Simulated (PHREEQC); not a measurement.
Make-up at 75 °C: 0.012 mol Pb(NO3)2 per kg of water. It is in equilibrium with CO2 at log p = -2 (atm). Otherwise closed; pH follows from the charge balance.

The numbers come from PHREEQC with the ion-association model, phreeqc.dat.

### Question
Give the saturation index SI = log(IAP/K) of Cerussite (PbCO3), Pb(OH)2 (Pb(OH)2), before anything precipitates. Which could form?

### Answer
Cerussite -0.71; Pb(OH)2 +0.31. Supersaturated: Pb(OH)2. (pH 4.65.)

Away from 25 °C the constants follow the database's enthalpies or fits; those with neither stay at their 25 °C values.
